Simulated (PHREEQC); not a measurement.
Part of a PHREEQC output (ion-association model, wateq4f.dat) (species under 1e-09 mol/kgw left out):

```
Initial solution 1.

-----------------------------Solution composition------------------------------

	Elements           Molality       Moles

	B                 5.000e-03   5.000e-03
	C(4)              4.800e-04   4.800e-04
	Cl                4.200e-03   4.200e-03
	Cu(2)             2.100e-03   2.100e-03
	Na                4.800e-04   4.800e-04
	S(6)              2.900e-02   2.900e-02

----------------------------Description of solution----------------------------

                                       pH  =   1.534      Charge balance
                                       pe  =   4.000
                        Activity of water  =   0.999
                 Ionic strength (mol/kgw)  =   4.520e-02
                       Mass of water (kg)  =   1.000e+00
                 Total alkalinity (eq/kg)  =  -5.752e-02
                       Total CO2 (mol/kg)  =   4.800e-04
                       Temperature (°C)  =  65.00
                  Electrical balance (eq)  =  -4.188e-13
 Percent error, 100*(Cat-|An|)/(Cat+|An|)  =  -0.00
                               Iterations  =   9
                                  Total H  = 1.110850e+02
                                  Total O  = 5.563818e+01

----------------------------Distribution of species----------------------------

                                               Log       Log       Log    mole V
   Species          Molality    Activity  Molality  Activity     Gamma  cm³/mol

   H+              3.446e-02   2.923e-02    -1.463    -1.534    -0.071      0.00
   H2O             5.551e+01   9.987e-01     1.744    -0.001     0.000     18.37
B             5.000e-03
   H3BO3           5.000e-03   5.052e-03    -2.301    -2.297     0.005     (0)
C(4)          4.800e-04
   CO2             4.800e-04   4.850e-04    -3.319    -3.314     0.005     (0)
   HCO3-           1.014e-08   8.347e-09    -7.994    -8.078    -0.085     (0)
   CuHCO3+         3.817e-09   3.108e-09    -8.418    -8.508    -0.089     (0)
Cl            4.200e-03
   Cl-             4.153e-03   3.351e-03    -2.382    -2.475    -0.093     (0)
   CuCl+           4.649e-05   3.768e-05    -4.333    -4.424    -0.091     (0)
   CuCl2           9.826e-08   9.928e-08    -7.008    -7.003     0.005     (0)
Cu(2)         2.100e-03
   Cu+2            1.584e-03   7.429e-04    -2.800    -3.129    -0.329     (0)
   CuSO4           4.699e-04   4.748e-04    -3.328    -3.323     0.005     (0)
   CuCl+           4.649e-05   3.768e-05    -4.333    -4.424    -0.091     (0)
   CuCl2           9.826e-08   9.928e-08    -7.008    -7.003     0.005     (0)
   CuHCO3+         3.817e-09   3.108e-09    -8.418    -8.508    -0.089     (0)
Na            4.800e-04
   Na+             4.728e-04   3.862e-04    -3.325    -3.413    -0.088     (0)
   NaSO4-          7.218e-06   5.939e-06    -5.142    -5.226    -0.085     (0)
S(6)          2.900e-02
   HSO4-           2.306e-02   1.879e-02    -1.637    -1.726    -0.089     (0)
   SO4-2           5.465e-03   2.454e-03    -2.262    -2.610    -0.348     (0)
   CuSO4           4.699e-04   4.748e-04    -3.328    -3.323     0.005     (0)
   NaSO4-          7.218e-06   5.939e-06    -5.142    -5.226    -0.085     (0)

------------------------------Saturation indices-------------------------------

  Phase               SI** log IAP   log K(338 K,   1 atm)

  Antlerite       -14.15     -5.86    8.29  Cu3(OH)4SO4
  Atacamite        -9.85     -4.13    5.72  Cu2(OH)3Cl
  Azurite         -20.48    -19.41    1.07  Cu3(OH)2(CO3)2
  Brochantite     -21.27     -5.93   15.34  Cu4(OH)6SO4
  Chalcanthite     -3.23     -5.74   -2.52  CuSO4:5H2O
  CO2(g)           -1.50     -3.31   -1.82  CO2
  Cu(OH)2          -7.38     -0.06    7.32  Cu(OH)2
  CuCO3           -10.18    -19.81   -9.63  CuCO3
  CuOCuSO4        -14.25     -5.80    8.45  CuO:CuSO4
  CuSO4            -7.18     -5.74    1.44  CuSO4
  H2(g)           -11.07    -14.37   -3.30  H2
  H2O(g)           -0.60     -0.00    0.60  H2O
  Halite           -7.55     -5.89    1.66  NaCl
  Langite         -19.28     -5.93   13.36  Cu4(OH)6SO4:H2O
  Malachite       -13.17     -9.74    3.44  Cu2(OH)2CO3
  Melanothallite  -10.74     -8.08    2.66  CuCl2
  Mirabilite       -9.97     -9.44    0.53  Na2SO4:10H2O
  Nahcolite       -11.27    -11.49   -0.23  NaHCO3
  Natron          -23.56    -23.51    0.05  Na2CO3:10H2O
  O2(g)           -49.18    -52.26   -3.08  O2
  Tenorite         -6.36     -0.06    6.30  CuO
  Thenardite       -9.21     -9.44   -0.23  Na2SO4
  Thermonatrite   -23.39    -23.51   -0.12  Na2CO3:H2O
  Trona           -32.64    -35.00   -2.36  NaHCO3:Na2CO3:2H2O

**For a gas, SI = log10(fugacity). Fugacity = pressure * phi / 1 atm.
  For ideal gases, phi = 1.
```

### Question
What share of the S does its main species hold, and what mean charge does dissolved S carry?

### Answer
HSO4- holds 80 % of the S; over all its species the charge per S is -1.17.

No solid was allowed to form. Species that the database lacks are ignored. At this temperature some constants are extrapolated from 25 °C, and those without enthalpy data are left unchanged. Rows of some solids may be left out of the saturation table. The pe isn't typed and stays at its default of 4, so the indices of metals, sulfur and redox gases mean little. Solids whose constants lack an enthalpy keep their 25 °C log K in the table.
